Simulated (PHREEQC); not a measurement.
0.5 mol of Quartz (SiO2) is brought to equilibrium with 1 kg of water holding 0.15 mol NaHCO3, at several temperatures. Oxygen alone is held at its pressure in air (log pO2 = -0.68). No CO2 enters from the air. Only these solids could form: Quartz.

The numbers come from PHREEQC with the ion-association model, wateq4f.dat.

```json
[
 {"T (°C)": "10", "pH": "8.17", "dissolved Si (mol/kgw)": "5.96e-5", "H4SiO4 (mol/kgw)": "5.86e-5", "CO2 (mol/kgw)": "0.00207"},
 {"T (°C)": "18", "pH": "8.05", "dissolved Si (mol/kgw)": "8.00e-5", "H4SiO4 (mol/kgw)": "7.86e-5", "CO2 (mol/kgw)": "0.00229"},
 {"T (°C)": "26", "pH": "7.95", "dissolved Si (mol/kgw)": "0.000106", "H4SiO4 (mol/kgw)": "0.000104", "CO2 (mol/kgw)": "0.00257"},
 {"T (°C)": "34", "pH": "7.86", "dissolved Si (mol/kgw)": "0.000137", "H4SiO4 (mol/kgw)": "0.000135", "CO2 (mol/kgw)": "0.00293"},
 {"T (°C)": "42", "pH": "7.77", "dissolved Si (mol/kgw)": "0.000177", "H4SiO4 (mol/kgw)": "0.000173", "CO2 (mol/kgw)": "0.00338"},
 {"T (°C)": "50", "pH": "7.70", "dissolved Si (mol/kgw)": "0.000224", "H4SiO4 (mol/kgw)": "0.000219", "CO2 (mol/kgw)": "0.00391"},
 {"T (°C)": "58", "pH": "7.63", "dissolved Si (mol/kgw)": "0.000281", "H4SiO4 (mol/kgw)": "0.000275", "CO2 (mol/kgw)": "0.00454"},
 {"T (°C)": "66", "pH": "7.57", "dissolved Si (mol/kgw)": "0.000348", "H4SiO4 (mol/kgw)": "0.000340", "CO2 (mol/kgw)": "0.00526"},
 {"T (°C)": "74", "pH": "7.52", "dissolved Si (mol/kgw)": "0.000428", "H4SiO4 (mol/kgw)": "0.000418", "CO2 (mol/kgw)": "0.00607"},
 {"T (°C)": "82", "pH": "7.48", "dissolved Si (mol/kgw)": "0.000521", "H4SiO4 (mol/kgw)": "0.000508", "CO2 (mol/kgw)": "0.00698"},
 {"T (°C)": "90", "pH": "7.45", "dissolved Si (mol/kgw)": "0.000630", "H4SiO4 (mol/kgw)": "0.000613", "CO2 (mol/kgw)": "0.00797"}
]
```

Species that the database lacks are ignored. Constants without temperature data keep their 25 °C values here.
